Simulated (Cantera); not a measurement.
## Reactions in the system H-K-O

Cantera with NASA thermochemical tables; ideal gases at 1 bar, condensed phases pure. Values are per mole of reaction as written; species without (g) are pure solids or liquids, kept so even where they would boil at 1 bar.

KOH → H(g) + K + O(g)

| T (K) | ΔH° (kJ) | ΔS° (J/K) | ΔG° (kJ) | log10 K | condensed phases |
|---|---|---|---|---|---|
| 398 | 894.8 | 270.1 | 787.3 | -103.32 | KOH(s), K(l) |
| 498 | 894.6 | 269.7 | 760.3 | -79.74 | KOH(s), K(l) |
| 598 | 887.5 | 256.0 | 734.4 | -64.15 | KOH(s), K(l) |
| 698 | 878.1 | 242.2 | 709.1 | -53.06 | KOH(l), K(l) |
| 798 | 877.0 | 240.6 | 684.9 | -44.83 | KOH(l), K(l) |
| 898 | 875.8 | 239.3 | 660.9 | -38.44 | KOH(l), K(l) |
| 998 | 874.7 | 238.1 | 637.1 | -33.34 | KOH(l), K(l) |
| 1098 | 873.7 | 237.2 | 613.3 | -29.18 | KOH(l), K(l) |
| 1198 | 872.8 | 236.4 | 589.6 | -25.71 | KOH(l), K(l) |

2 K + 2 H2O(g) → 2 KOH(g) + H2(g)

| T (K) | ΔH° (kJ) | ΔS° (J/K) | ΔG° (kJ) | log10 K |
|---|---|---|---|---|
| 398 | 13.5 | 82.1 | -19.1 | 2.51 |
| 498 | 13.6 | 82.1 | -27.3 | 2.87 |
| 598 | 13.7 | 82.4 | -35.6 | 3.11 |
| 698 | 13.9 | 82.6 | -43.8 | 3.28 |
| 798 | 13.9 | 82.7 | -52.1 | 3.41 |
| 898 | 13.8 | 82.6 | -60.4 | 3.51 |
| 998 | 13.5 | 82.3 | -68.6 | 3.59 |
| 1098 | 12.9 | 81.7 | -76.8 | 3.65 |
| 1198 | 12.0 | 81.0 | -84.9 | 3.70 |
